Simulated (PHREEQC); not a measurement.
A PHREEQC input (ion-association model, wateq4f.dat):

```
SOLUTION 1
  temp 20
  units mg/L
  pH 6.88
  pe 12.3
  Na 1.04
  K 0.00205
  Ca 2.26
  Mg 0.947
  Cl 6.57
  S(6) 0.32 as S
  Alkalinity 2.79 as HCO3
  Si 0.00449 as SiO2
  Ba 0.355
  Ni 0.00258
  Sr 0.0754
  Zn 0.129
  Pb 0.952
END
USE solution 1
EQUILIBRIUM_PHASES 1
  Quartz 0 0.5
  Celestite 0 0
  CO2(g) -2.5 10
END
```

The run finishes without an error or a warning.

Its last state differs from that of the intended input:

```csv
quantity,as run,intended
ionic strength (mol/kgw),0.000368,0.000356
CaSO4 (mol/kgw),8.81e-8,2.95e-8
MgSO4 (mol/kgw),6.58e-8,2.20e-8
PbSO4 (mol/kgw),1.95e-8,6.56e-9
BaSO4 (mol/kgw),1.06e-8,3.56e-9
```

Task: One thing in the input isn't as intended. What explains the difference?

Result: Several could match; the one computed here: The fault: sulfate typed 'as S' though the number is for SO4. The line should read `as SO4` where the input has `as S`.
